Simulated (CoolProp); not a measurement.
The fluid at 295 K and 0.161 MPa is throttled through a valve to 0.0529 MPa with no heat exchange. The same conditions are run with several fluids, on thermodynamics alone (safety and materials aside).

Values from CoolProp's reference Helmholtz-energy equation of state of each fluid (fluorine: de Reuck 1990; CHF3 (R23): Penoncello 2003; chloromethane (R40): Thol 2014; R143a: Lemmon and Jacobsen 2000; nitrogen: Span 2000).

```tsv
fluid	temperature change (K)	final density (kg/m³)
fluorine	-0.2	(withheld)
CHF3 (R23)	(withheld)	(withheld)
chloromethane (R40)	(withheld)	(withheld)
R143a	(withheld)	(withheld)
nitrogen	-0.2	(withheld)
```

Q: Some entries are withheld; supply them.

A: 
- fluorine, final density (kg/m³): 0.820
- CHF3 (R23), temperature change (K): -1.4
- CHF3 (R23), final density (kg/m³): 1.52
- chloromethane (R40), temperature change (K): -4.2
- chloromethane (R40), final density (kg/m³): 1.12
- R143a, temperature change (K): -2.1
- R143a, final density (kg/m³): 1.84
- nitrogen, final density (kg/m³): 0.605
